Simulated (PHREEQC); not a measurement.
0.86 mol of Pyrite (FeS2) reacts with 1 kg of water holding 0.032 mol/kgw MgCl2 and 0.00022 mol/kgw Na2SO4 at 25 °C by the database's rate law, with log area 0.8 (m² per mol), exponents 0.67, 0.5 (O2) and -0.11 (H+). Oxygen is held at 0.21 atm. The system is closed to CO2. The run lets Goethite, Halite precipitate or redissolve, and no other solid.

Base run: PHREEQC, ion-association model, phreeqc.dat. Each further column changes one thing. The table gives pH.

| time (s) | base | surface area ten times larger |
|---|---|---|
| 20000 | 3.96 | 3.06 |
| 50200 | 3.60 | 2.70 |
| 79600 | 3.42 | 2.53 |
| 200000 | 3.06 | 2.18 |
| 502000 | 2.70 | 1.85 |
| 796000 | 2.53 | 1.69 |
| 2000000 | 2.18 | 1.39 |
| 5020000 | 1.85 | [?] |
| 7960000 | 1.69 | [?] |
| 2.00e7 | 1.39 | [?] |

### Question
What belongs in the gaps?

### Answer

- 5020000, surface area ten times larger: 1.13
- 7960000, surface area ten times larger: 1.03
- 2.00e7, surface area ten times larger: 0.89
